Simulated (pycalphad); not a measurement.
Source of the numbers: pycalphad with the COST 507 light-alloy database (1999); pressure 1 atm. The database dates from 1999; later assessments differ in places, in temperatures and in the compounds included. Kinetics are ignored, which matters at the lower temperatures.

Molar enthalpy of Ti-8.75Si (at.%) in equilibrium (SER reference):

```json
[
 {"T (°C)": "2327", "H (kJ/mol)": "83.88", "phases": "LIQUID"},
 {"T (°C)": "2207", "H (kJ/mol)": "78.53", "phases": "LIQUID"},
 {"T (°C)": "2087", "H (kJ/mol)": "73.17", "phases": "LIQUID"},
 {"T (°C)": "1967", "H (kJ/mol)": "67.82", "phases": "LIQUID"},
 {"T (°C)": "1847", "H (kJ/mol)": "62.46", "phases": "LIQUID"},
 {"T (°C)": "1727", "H (kJ/mol)": "57.11", "phases": "LIQUID"},
 {"T (°C)": "1607", "H (kJ/mol)": "51.76", "phases": "LIQUID"},
 {"T (°C)": "1567", "H (kJ/mol)": "49.98", "phases": "LIQUID"},
 {"T (°C)": "1527", "H (kJ/mol)": "48.22", "phases": "LIQUID"},
 {"T (°C)": "1487", "H (kJ/mol)": "46.17", "phases": "LIQUID + BCC_A2"},
 {"T (°C)": "1367", "H (kJ/mol)": "36.42", "phases": "LIQUID + BCC_A2"},
 {"T (°C)": "1327", "H (kJ/mol)": "26.75", "phases": "BCC_A2 + SI3TI5"},
 {"T (°C)": "1287", "H (kJ/mol)": "25.36", "phases": "BCC_A2 + SI3TI5"},
 {"T (°C)": "1247", "H (kJ/mol)": "23.99", "phases": "BCC_A2 + SI3TI5"},
 {"T (°C)": "1127", "H (kJ/mol)": "19.21", "phases": "BCC_A2 + SITI3"},
 {"T (°C)": "1007", "H (kJ/mol)": "15.10", "phases": "BCC_A2 + SITI3"},
 {"T (°C)": "887", "H (kJ/mol)": "11.17", "phases": "BCC_A2 + SITI3"},
 {"T (°C)": "767", "H (kJ/mol)": "4.14", "phases": "HCP_A3 + SITI3"},
 {"T (°C)": "647", "H (kJ/mol)": "0.28", "phases": "HCP_A3 + SITI3"},
 {"T (°C)": "527", "H (kJ/mol)": "-3.44", "phases": "HCP_A3 + SITI3"},
 {"T (°C)": "407", "H (kJ/mol)": "-7.04", "phases": "HCP_A3 + SITI3"},
 {"T (°C)": "287", "H (kJ/mol)": "-10.50", "phases": "HCP_A3 + SITI3"}
]
```

Cooling from 1527 °C to 1327 °C, across the freezing range, releases 21.5 kJ/mol, or 465 J/g. The slope is 44 J/(mol K) in the liquid and 35 J/(mol K) just below the solidus, where it includes any heat of precipitation. Liquidus 1492 °C, solidus 1340 °C. Changes were sought between steps of 40 K, so a narrower field can be missed.

Database names, with the compositions (at.%) that they take in these runs: SI3TI5: Ti 64 Si 36; SITI3: Ti 75 Si 25. BCC_A2 is bcc; HCP_A3 is hcp.
